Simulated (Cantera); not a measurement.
Cantera with NASA thermochemical tables; ideal gases at 1 bar, condensed phases pure. Values are per mole of reaction as written; species without (g) are pure solids or liquids, kept so even where they would boil at 1 bar.

Problem. Between 300 and 1773 K, where is each reaction favourable under standard conditions?
- 3 H(g) + 2 CrN ⇌ Cr2N + NH3(g)

Solution. 
- 3 H(g) + 2 CrN ⇌ Cr2N + NH3(g): ΔG° is -543 kJ at 300 K and -241 kJ at 1773 K; it stays negative (K > 1). ΔH° is -624 kJ and ΔS° -216 J/K at 1773 K.
